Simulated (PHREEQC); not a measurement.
PHREEQC input (ion-association model, phreeqc.dat):

```
SOLUTION 1
  temp 46
  units mol/kgw
  pH 7 charge
  Cl 1.4
  S(6) 0.074
  Zn 0.074
END
```

Output (species under 1e-12 mol/kgw left out):

```
Initial solution 1.

-----------------------------Solution composition------------------------------

	Elements           Molality       Moles

	Cl                1.400e+00   1.400e+00
	S(6)              7.400e-02   7.400e-02
	Zn                7.400e-02   7.400e-02

----------------------------Description of solution----------------------------

                                       pH  =   0.015      Charge balance
                                       pe  =   4.000
    Specific Conductance (µS/cm,  46°C)  = 491530
                        Density (g/cm³)  =   1.02098
                               Volume (L)  =   1.04115
                        Activity of water  =   0.954
                 Ionic strength (mol/kgw)  =   1.418e+00
                       Mass of water (kg)  =   1.000e+00
                 Total alkalinity (eq/kg)  =  -1.400e+00
                       Temperature (°C)  =  46.00
                  Electrical balance (eq)  =   1.360e-14
 Percent error, 100*(Cat-|An|)/(Cat+|An|)  =   0.00
                               Iterations  =  11
                                  Total H  = 1.124124e+02
                                  Total O  = 5.580222e+01

----------------------------Distribution of species----------------------------

                                               Log       Log       Log    mole V
   Species          Molality    Activity  Molality  Activity     Gamma  cm³/mol

   H+              1.329e+00   9.663e-01     0.124    -0.015    -0.139      0.00
   H2O             5.551e+01   9.538e-01     1.744    -0.021     0.000     18.20
Cl            1.400e+00
   Cl-             1.243e+00   7.230e-01     0.094    -0.141    -0.235     19.45
   ZnCl4-2         2.222e-02   3.149e-03    -1.653    -2.502    -0.849    158.19
   ZnCl+           1.748e-02   9.950e-03    -1.758    -2.002    -0.245     -4.10
   ZnCl3-          1.307e-02   7.438e-03    -1.884    -2.129    -0.245      8.65
   ZnCl2           5.881e-03   8.151e-03    -2.231    -2.089     0.142     70.48
   ZnOHCl          3.670e-11   5.087e-11   -10.435   -10.294     0.142     (0)
H(0)          7.845e-12
   H2              3.923e-12   5.437e-12   -11.406   -11.265     0.142     28.59
S(6)          7.400e-02
   HSO4-           7.064e-02   6.114e-02    -1.151    -1.214    -0.063     42.32
   SO4-2           3.194e-03   3.972e-04    -2.496    -3.401    -0.905     21.32
   ZnSO4           1.682e-04   2.331e-04    -3.774    -3.632     0.142     19.13
   Zn(SO4)2-2      1.153e-06   6.473e-07    -5.938    -6.189    -0.251      9.30
Zn            7.400e-02
   ZnCl4-2         2.222e-02   3.149e-03    -1.653    -2.502    -0.849    158.19
   ZnCl+           1.748e-02   9.950e-03    -1.758    -2.002    -0.245     -4.10
   Zn+2            1.519e-02   2.153e-03    -1.818    -2.667    -0.849    -24.44
   ZnCl3-          1.307e-02   7.438e-03    -1.884    -2.129    -0.245      8.65
   ZnCl2           5.881e-03   8.151e-03    -2.231    -2.089     0.142     70.48
   ZnSO4           1.682e-04   2.331e-04    -3.774    -3.632     0.142     19.13
   Zn(SO4)2-2      1.153e-06   6.473e-07    -5.938    -6.189    -0.251      9.30
   ZnOHCl          3.670e-11   5.087e-11   -10.435   -10.294     0.142     (0)
   ZnOH+           1.192e-11   1.032e-11   -10.924   -10.986    -0.063     (0)

------------------------------Saturation indices-------------------------------

  Phase               SI** log IAP   log K(319 K,   1 atm)

  H2(g)            -8.13    -11.26   -3.13  H2
  H2O(g)           -1.02     -0.02    1.00  H2O
  O2(g)           -60.55    -63.56   -3.01  O2
  Zn(OH)2(e)      -14.18     -2.68   11.50  Zn(OH)2

**For a gas, SI = log10(fugacity). Fugacity = pressure * phi / 1 atm.
  For ideal gases, phi = 1.
```

No solid was allowed to form. The ionic strength is past about 0.7 mol/kgw, beyond the range of this activity model, so the values are rough. Constants without temperature data keep their 25 °C values here. Rows of some solids may be left out of the saturation table. The pe isn't typed and stays at its default of 4, so the indices of metals, sulfur and redox gases mean little. The printed conductance leaves out ions that have no diffusion coefficient in the database. Solids whose constants lack an enthalpy keep their 25 °C log K in the table.
